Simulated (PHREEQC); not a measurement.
Synthetic water in mmol/kgw, 40 °C, pH 2.45, pe 8.4:

```csv
constituent,mmol/kgw
Na,3.96
K,0.0234
Ca,0.669
Mg,0.12
Cl,0.627
S(6),6.44
Cu(2),0.0344
Fe(3),0.346
Zn,0.0199
```

Valence states are taken as typed.

Equilibrium calculation in PHREEQC: ion-association model, phreeqc.dat.

Task: Give the saturation index SI = log(IAP/K) of Goethite (FeOOH), Jarosite-K (KFe3(SO4)2(OH)6), Gypsum (CaSO4:2H2O), Hematite (Fe2O3), before anything precipitates. Which could form?

Result: Goethite +3.62; Jarosite-K -0.54; Gypsum -1.49; Hematite +9.32. Supersaturated: Goethite, Hematite. (pH 2.45.)

At this temperature some constants are extrapolated from 25 °C, and those without enthalpy data are left unchanged.

A positive SI says that a solid can form, not how fast.
